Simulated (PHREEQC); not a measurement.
PHREEQC input (ion-association model, phreeqc.dat):

```
SOLUTION 1
  temp 25
  units mol/kgw
  pH 7 charge
  S(6) 0.11916
  Zn 0.02
  Na 0.00032
END
```

Output (species under 1e-08 mol/kgw left out):

```
Initial solution 1.

-----------------------------Solution composition------------------------------

	Elements           Molality       Moles

	Na                3.200e-04   3.200e-04
	S(6)              1.192e-01   1.192e-01
	Zn                2.000e-02   2.000e-02

----------------------------Description of solution----------------------------

                                       pH  =   1.046      Charge balance
                                       pe  =   4.000
    Specific Conductance (µS/cm,  25°C)  = 37986
                        Density (g/cm³)  =   1.00625
                               Volume (L)  =   1.00667
                        Activity of water  =   0.996
                 Ionic strength (mol/kgw)  =   1.746e-01
                       Mass of water (kg)  =   1.000e+00
                 Total alkalinity (eq/kg)  =  -1.980e-01
                       Temperature (°C)  =  25.00
                  Electrical balance (eq)  =   3.747e-13
 Percent error, 100*(Cat-|An|)/(Cat+|An|)  =   0.00
                               Iterations  =  11
                                  Total H  = 1.112104e+02
                                  Total O  = 5.598286e+01

----------------------------Distribution of species----------------------------

                                               Log       Log       Log    mole V
   Species          Molality    Activity  Molality  Activity     Gamma  cm³/mol

   H+              1.119e-01   8.986e-02    -0.951    -1.046    -0.095      0.00
   H2O             5.551e+01   9.959e-01     1.744    -0.002     0.000     18.07
Na            3.200e-04
   Na+             3.085e-04   2.328e-04    -3.511    -3.633    -0.122     -0.97
   NaSO4-          1.147e-05   8.650e-06    -4.941    -5.063    -0.122     17.27
S(6)          1.192e-01
   HSO4-           8.609e-02   6.477e-02    -1.065    -1.189    -0.124     40.63
   SO4-2           2.413e-02   7.413e-03    -1.618    -2.130    -0.512     15.97
   ZnSO4           6.422e-03   6.686e-03    -2.192    -2.175     0.017     21.71
   Zn(SO4)2-2      1.257e-03   4.029e-04    -2.900    -3.395    -0.494    -10.39
   NaSO4-          1.147e-05   8.650e-06    -4.941    -5.063    -0.122     17.27
Zn            2.000e-02
   Zn+2            1.232e-02   3.847e-03    -1.909    -2.415    -0.505    -24.53
   ZnSO4           6.422e-03   6.686e-03    -2.192    -2.175     0.017     21.71
   Zn(SO4)2-2      1.257e-03   4.029e-04    -2.900    -3.395    -0.494    -10.39

------------------------------Saturation indices-------------------------------

  Phase               SI** log IAP   log K(298 K,   1 atm)

  H2(g)           -10.14    -13.24   -3.10  H2
  H2O(g)           -1.50     -0.00    1.50  H2O
  O2(g)           -63.01    -65.90   -2.89  O2
  Zn(OH)2(e)      -11.83     -0.33   11.50  Zn(OH)2

**For a gas, SI = log10(fugacity). Fugacity = pressure * phi / 1 atm.
  For ideal gases, phi = 1.
```

Precipitation was switched off in this run. Complexes and solids missing from the database can't appear. Rows of some solids may be left out of the saturation table. The pe isn't typed and stays at its default of 4, so the indices of metals, sulfur and redox gases mean little.
